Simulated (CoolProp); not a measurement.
A single-stage vapour-compression cycle with the fluid: evaporating at 251.15 K (dew point), condensing at 301.15 K (bubble point), superheat 8 K, subcooling 5 K, compressor efficiency 0.9, no pressure losses. The same conditions are run with several fluids, on thermodynamics alone (safety and materials aside).

Values from CoolProp's reference Helmholtz-energy equation of state of each fluid (R134a: Tillner-Roth 1994; R1233zd(E): Akasaka 2022; R236FA: Pan 2012; R1132(E): Akasaka 2024; R142b: Lemmon 2006; R1234yf: Lemmon 2022).

**Question.** Rank R134a, R1233zd(E), R236FA, R1132(E), R142b, R1234yf by cooling COP, highest first.

**Answer.** R1233zd(E) (3.92), R142b (3.87), R134a (3.74), R236FA (3.71), R1234yf (3.62), R1132(E) (3.58)

```tsv
fluid	pressure ratio	discharge temperature (K)	refrigerating effect (kJ/kg)	volumetric capacity (kJ/m³)
R134a	5.98	321.6	160	963
R1233zd(E)	8.67	318.5	167	171
R236FA	7.58	306.2	122	347
R1132(E)	4.64	335.9	206	2550
R142b	6.35	322.3	180	502
R1234yf	5.34	309.8	125	967
```
